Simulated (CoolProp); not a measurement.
A single-stage vapour-compression cycle with the fluid: evaporating at 269.15 K (dew point), condensing at 332.15 K (bubble point), superheat 0 K, subcooling 8 K, compressor efficiency 0.8, no pressure losses. The same conditions are run with several fluids, on thermodynamics alone (safety and materials aside).

Model: reference Helmholtz-energy equation of state of each fluid (the fluoroketone C6F12O (FK-5-1-12): McLinden 2015; R365MFC: Lemmon 2016; R1234ze(E): Thol 2016; isopentane: Lemmon 2006; cis-2-butene: Lemmon 2005; R115: Lemmon 2016), in CoolProp.

### Question
Rank the fluoroketone C6F12O (FK-5-1-12), R365MFC, R1234ze(E), isopentane, cis-2-butene, R115 by cooling COP, highest first.

### Answer
cis-2-butene (2.82), isopentane (2.73), R365MFC (2.68), R1234ze(E) (2.50), the fluoroketone C6F12O (FK-5-1-12) (2.02), R115 (2.00)

```json
[
 {"fluid": "the fluoroketone C6F12O (FK-5-1-12)", "pressure ratio": "14.0", "discharge temperature (K)": "332.1", "refrigerating effect (kJ/kg)": "41.9", "volumetric capacity (kJ/m³)": "60.3"},
 {"fluid": "R365MFC", "pressure ratio": "12.7", "discharge temperature (K)": "332.1", "refrigerating effect (kJ/kg)": "132", "volumetric capacity (kJ/m³)": "133"},
 {"fluid": "R1234ze(E)", "pressure ratio": "6.69", "discharge temperature (K)": "337.1", "refrigerating effect (kJ/kg)": "110", "volumetric capacity (kJ/m³)": "1120"},
 {"fluid": "isopentane", "pressure ratio": "9.17", "discharge temperature (K)": "332.1", "refrigerating effect (kJ/kg)": "241", "volumetric capacity (kJ/m³)": "230"},
 {"fluid": "cis-2-butene", "pressure ratio": "7.56", "discharge temperature (K)": "349.5", "refrigerating effect (kJ/kg)": "298", "volumetric capacity (kJ/m³)": "577"},
 {"fluid": "R115", "pressure ratio": "5.20", "discharge temperature (K)": "332.1", "refrigerating effect (kJ/kg)": "49.6", "volumetric capacity (kJ/m³)": "1490"}
]
```

The compression ends wet for: the fluoroketone C6F12O (FK-5-1-12); R365MFC; isopentane; R115.
